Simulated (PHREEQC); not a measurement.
Model water analysis in mg/kgw, 25 °C, pH 6.24, pe 11.2:

```json
[
 {"constituent": "Na", "mg/kgw": "0.276"},
 {"constituent": "K", "mg/kgw": "0.00212"},
 {"constituent": "Ca", "mg/kgw": "0.0917"},
 {"constituent": "Mg", "mg/kgw": "0.0749"},
 {"constituent": "Cl", "mg/kgw": "0.149"},
 {"constituent": "S(6) as SO4", "mg/kgw": "0.11"},
 {"constituent": "Alkalinity as HCO3", "mg/kgw": "0.972"},
 {"constituent": "Ba", "mg/kgw": "0.00244"},
 {"constituent": "Li", "mg/kgw": "5.54e-05"},
 {"constituent": "Sr", "mg/kgw": "0.0632"},
 {"constituent": "F", "mg/kgw": "0.00324"},
 {"constituent": "Zn", "mg/kgw": "0.0185"},
 {"constituent": "Cd", "mg/kgw": "0.00798"}
]
```

Valence states are taken as typed.

All values are PHREEQC results (ion-association model, wateq4f.dat), not measurements.

Each row changes one thing in this solution. This is a speciation only: nothing precipitates in the calculation.

```json
[
 {"case": "as made", "CO2 (mol/kgw)": "2.12e-5", "HCO3- (mol/kgw)": "1.65e-5", "CO3-2 (mol/kgw)": "1.37e-9", "MgSO4 (mol/kgw)": "7.83e-10", "MgHCO3+ (mol/kgw)": "5.79e-10", "ZnHCO3+ (mol/kgw)": "5.70e-10", "SI of Barite (BaSO4)": "-3.74", "SI of Otavite (CdCO3)": "-3.94"},
 {"case": "temperature from 25 to 35 °C at the same typed pH", "CO2 (mol/kgw)": "1.92e-5", "HCO3- (mol/kgw)": "1.65e-5", "CO3-2 (mol/kgw)": "1.63e-9", "MgSO4 (mol/kgw)": "1.00e-9", "MgHCO3+ (mol/kgw)": "6.10e-10", "ZnHCO3+ (mol/kgw)": "5.67e-10", "SI of Barite (BaSO4)": "-3.89", "SI of Otavite (CdCO3)": "-3.86"},
 {"case": "pH from 6.24 to 6.54 at the same alkalinity", "CO2 (mol/kgw)": "1.04e-5", "HCO3- (mol/kgw)": "1.62e-5", "CO3-2 (mol/kgw)": "2.68e-9", "MgSO4 (mol/kgw)": "7.83e-10", "MgHCO3+ (mol/kgw)": "5.68e-10", "ZnHCO3+ (mol/kgw)": "5.58e-10", "SI of Barite (BaSO4)": "-3.74", "SI of Otavite (CdCO3)": "-3.64"},
 {"case": "Alkalinity from 0.972 to 2.92 mg/kgw", "CO2 (mol/kgw)": "6.21e-5", "HCO3- (mol/kgw)": "4.84e-5", "CO3-2 (mol/kgw)": "4.04e-9", "MgSO4 (mol/kgw)": "7.74e-10", "MgHCO3+ (mol/kgw)": "1.69e-9", "ZnHCO3+ (mol/kgw)": "1.65e-9", "SI of Barite (BaSO4)": "-3.75", "SI of Otavite (CdCO3)": "-3.47"},
 {"case": "Cl from 0.149 to 0.447 mg/kgw", "CO2 (mol/kgw)": "2.12e-5", "HCO3- (mol/kgw)": "1.65e-5", "CO3-2 (mol/kgw)": "1.37e-9", "MgSO4 (mol/kgw)": "7.81e-10", "MgHCO3+ (mol/kgw)": "5.78e-10", "ZnHCO3+ (mol/kgw)": "5.69e-10", "SI of Barite (BaSO4)": "-3.75", "SI of Otavite (CdCO3)": "-3.94"}
]
```

Species that the database lacks are ignored.
